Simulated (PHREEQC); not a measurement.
PHREEQC input (ion-association model, phreeqc.dat):

```
SOLUTION 1
  temp 40
  units mmol/kgw
  pH 7 charge
  Br 15
  Cl 0.388
  Fe(3) 0.072
  Mg 0.086
END
```

Output (species under 1e-10 mol/kgw left out):

```
Initial solution 1.

-----------------------------Solution composition------------------------------

	Elements           Molality       Moles

	Br                1.500e-02   1.500e-02
	Cl                3.880e-04   3.880e-04
	Fe(3)             7.200e-05   7.200e-05
	Mg                8.600e-05   8.600e-05

----------------------------Description of solution----------------------------

                                       pH  =   1.871      Charge balance
                                       pe  =   4.000
    Specific Conductance (µS/cm,  40°C)  = 8021
                        Density (g/cm³)  =   0.99306
                               Volume (L)  =   1.00823
                        Activity of water  =   0.999
                 Ionic strength (mol/kgw)  =   1.563e-02
                       Mass of water (kg)  =   1.000e+00
                 Total alkalinity (eq/kg)  =  -1.514e-02
                       Temperature (°C)  =  40.00
                  Electrical balance (eq)  =   1.036e-15
 Percent error, 100*(Cat-|An|)/(Cat+|An|)  =   0.00
                               Iterations  =  12
                                  Total H  = 1.110275e+02
                                  Total O  = 5.550625e+01

----------------------------Distribution of species----------------------------

                                               Log       Log       Log    mole V
   Species          Molality    Activity  Molality  Activity     Gamma  cm³/mol

   H+              1.503e-02   1.347e-02    -1.823    -1.871    -0.048      0.00
   H2O             5.551e+01   9.995e-01     1.744    -0.000     0.000     18.16
Br            1.500e-02
   Br-             1.500e-02   1.312e-02    -1.824    -1.882    -0.058     25.10
Cl            3.880e-04
   Cl-             3.876e-04   3.401e-04    -3.412    -3.468    -0.057     18.39
   FeCl+2          4.164e-07   2.525e-07    -6.381    -6.598    -0.217     (0)
   FeCl2+          2.765e-10   2.440e-10    -9.558    -9.613    -0.054     (0)
Fe(3)         7.200e-05
   Fe+3            4.205e-05   1.563e-05    -4.376    -4.806    -0.430     (0)
   FeOH+2          2.864e-05   1.737e-05    -4.543    -4.760    -0.217     (0)
   Fe(OH)2+        8.300e-07   7.337e-07    -6.081    -6.134    -0.054     (0)
   FeCl+2          4.164e-07   2.525e-07    -6.381    -6.598    -0.217     (0)
   Fe2(OH)2+4      3.513e-08   4.500e-09    -7.454    -8.347    -0.893     (0)
   FeCl2+          2.765e-10   2.440e-10    -9.558    -9.613    -0.054     (0)
Mg            8.600e-05
   Mg+2            8.600e-05   5.298e-05    -4.066    -4.276    -0.210    -22.07

------------------------------Saturation indices-------------------------------

  Phase               SI** log IAP   log K(313 K,   1 atm)

  Fe(OH)3(a)       -4.09      0.81    4.89  Fe(OH)3
  Goethite          2.31      0.81   -1.51  FeOOH
  H2(g)           -11.83    -14.95   -3.13  H2
  H2O(g)           -1.14     -0.00    1.14  H2O
  Hematite          6.70      1.61   -5.09  Fe2O3
  O2(g)           -54.88    -57.86   -2.98  O2

**For a gas, SI = log10(fugacity). Fugacity = pressure * phi / 1 atm.
  For ideal gases, phi = 1.
```

No solid was allowed to form. Examples of supersaturated solids here: Hematite (slow to form), Goethite (slow to form). Others may be too. Complexes and solids missing from the database can't appear. Away from 25 °C the constants follow the database's enthalpies or fits; those with neither stay at their 25 °C values. Rows of some solids may be left out of the saturation table. The pe isn't typed and stays at its default of 4, so the indices of metals, sulfur and redox gases mean little. Solids whose constants lack an enthalpy keep their 25 °C log K in the table.
